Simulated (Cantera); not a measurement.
Standard-state values (1 bar) from the NASA 1993 polynomials, evaluated with Cantera. Values are per mole of reaction as written; species without (g) are pure solids or liquids, kept so even where they would boil at 1 bar.

3 Sr(OH)2 = 3 H2O(g) + O3(g) + 3 Sr, with ΔH° = 2323.0 kJ and ΔS° = 679.3 J/K at 300 K.

### Question
How far is the shortcut ΔG° ≈ ΔH°(300 K) − T·ΔS°(300 K) from the full temperature-dependent value at 1973, 2048, 2123, 2198 K?

### Answer
| T (K) | shortcut (kJ) | full (kJ) | difference (kJ) | difference in log10 K | condensed phases |
|---|---|---|---|---|---|
| 1973 | 982.8 | 1262.2 | -279.3 | 7.39 | Sr(OH)2(l), Sr(l) |
| 2048 | 931.9 | 1232.6 | -300.7 | 7.67 | Sr(OH)2(l), Sr(l) |
| 2123 | 880.9 | 1203.4 | -322.5 | 7.93 | Sr(OH)2(l), Sr(l) |
| 2198 | 830.0 | 1174.6 | -344.6 | 8.19 | Sr(OH)2(l), Sr(l) |
The shortcut ignores heat capacities and the phase changes listed.
